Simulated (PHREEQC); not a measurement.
PHREEQC input (ion-association model, wateq4f.dat):

```
SOLUTION 1
  temp 17
  units mmol/kgw
  pH 7 charge
  S(6) 9.4
  Na 18.9
  Cl 33
  Li 33
END
```

Output:

```
Initial solution 1.

-----------------------------Solution composition------------------------------

	Elements           Molality       Moles

	Cl                3.300e-02   3.300e-02
	Li                3.300e-02   3.300e-02
	Na                1.890e-02   1.890e-02
	S(6)              9.400e-03   9.400e-03

----------------------------Description of solution----------------------------

                                       pH  =  10.178      Charge balance
                                       pe  =   4.000
                        Activity of water  =   0.998
                 Ionic strength (mol/kgw)  =   5.955e-02
                       Mass of water (kg)  =   1.000e+00
                 Total alkalinity (eq/kg)  =   1.000e-04
                       Temperature (°C)  =  17.00
                  Electrical balance (eq)  =  -4.419e-13
 Percent error, 100*(Cat-|An|)/(Cat+|An|)  =  -0.00
                               Iterations  =   7
                                  Total H  = 1.110125e+02
                                  Total O  = 5.554392e+01

----------------------------Distribution of species----------------------------

                                               Log       Log       Log    mole V
   Species          Molality    Activity  Molality  Activity     Gamma  cm³/mol

   OH-             1.000e-04   8.017e-05    -4.000    -4.096    -0.096     (0)
   H+              7.816e-11   6.630e-11   -10.107   -10.178    -0.071      0.00
   H2O             5.551e+01   9.984e-01     1.744    -0.001     0.000     18.04
Cl            3.300e-02
   Cl-             3.300e-02   2.651e-02    -1.481    -1.577    -0.095     (0)
H(0)          6.664e-32
   H2              3.332e-32   3.378e-32   -31.477   -31.471     0.006     (0)
Li            3.300e-02
   Li+             3.246e-02   2.681e-02    -1.489    -1.572    -0.083     (0)
   LiSO4-          5.412e-04   4.422e-04    -3.267    -3.354    -0.088     (0)
Na            1.890e-02
   Na+             1.857e-02   1.514e-02    -1.731    -1.820    -0.089     (0)
   NaSO4-          3.316e-04   2.722e-04    -3.479    -3.565    -0.086     (0)
O(0)          1.598e-32
   O2              7.988e-33   8.098e-33   -32.098   -32.092     0.006     (0)
S(6)          9.400e-03
   SO4-2           8.527e-03   3.778e-03    -2.069    -2.423    -0.353     (0)
   LiSO4-          5.412e-04   4.422e-04    -3.267    -3.354    -0.088     (0)
   NaSO4-          3.316e-04   2.722e-04    -3.479    -3.565    -0.086     (0)
   HSO4-           2.534e-11   2.058e-11   -10.596   -10.687    -0.090     (0)

------------------------------Saturation indices-------------------------------

  Phase               SI** log IAP   log K(290 K,   1 atm)

  H2(g)           -28.36    -31.47   -3.11  H2
  H2O(g)           -1.72     -0.00    1.72  H2O
  Halite           -4.96     -3.40    1.56  NaCl
  Mirabilite       -4.57     -6.07   -1.50  Na2SO4:10H2O
  O2(g)           -29.26    -32.09   -2.83  O2
  Thenardite       -5.89     -6.06   -0.17  Na2SO4

**For a gas, SI = log10(fugacity). Fugacity = pressure * phi / 1 atm.
  For ideal gases, phi = 1.
```

No solid was allowed to form. Complexes and solids missing from the database can't appear. Rows of some solids may be left out of the saturation table. The pe isn't typed and stays at its default of 4, so the indices of metals, sulfur and redox gases mean little. Solids whose constants lack an enthalpy keep their 25 °C log K in the table.
